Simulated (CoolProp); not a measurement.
The fluid at 360.69 K and 0.127 MPa expands adiabatically to 0.0373 MPa with isentropic efficiency 0.7. The same conditions are run with several fluids, on thermodynamics alone (safety and materials aside).

Values from CoolProp's reference Helmholtz-energy equation of state of each fluid (n-perfluorohexane: Gao 2022; R1336mzz(E): Akasaka 2023; cyclopentane: Gedanitz 2015; R13: Platzer 1990; diethyl ether: Thol 2014). The equations of Platzer and Polt are older, rougher fits.

```csv
fluid,work (kJ/kg),final temperature (K),final density (kg/m³)
n-perfluorohexane,7.21,351.3,4.39
R1336mzz(E),14.9,342.3,2.17
cyclopentane,34.1,335.0,0.950
R13,22.9,327.0,1.44
diethyl ether,32.7,340.9,0.986
```
